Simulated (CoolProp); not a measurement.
The fluid at 293.15 K and 0.408 MPa expands adiabatically to 0.0772 MPa with isentropic efficiency 0.8. The same conditions are run with several fluids, on thermodynamics alone (safety and materials aside).

The numbers come from the reference Helmholtz-energy equation of state of each fluid (R404A: Lemmon 2003; propane: Lemmon 2009; R22: Kamei 1995; propylene: Lemmon 2013; CHF3 (R23): Penoncello 2003) in CoolProp. Blends and air are pseudo-pure fits.

Problem. Rank R404A, propane, R22, propylene, CHF3 (R23) by work (kJ/kg), highest first.

Solution. propylene (65.6), propane (63.1), CHF3 (R23) (39.1), R22 (31.3), R404A (28.9)

```
fluid       final temperature (K)  final density (kg/m³)
----------  ---------------------  ---------------------
R404A                       251.8                   3.69
propane                     246.1                   1.70
R22                         234.7                   3.51
propylene                   241.0                   1.66
CHF3 (R23)                  231.5                   2.85
```
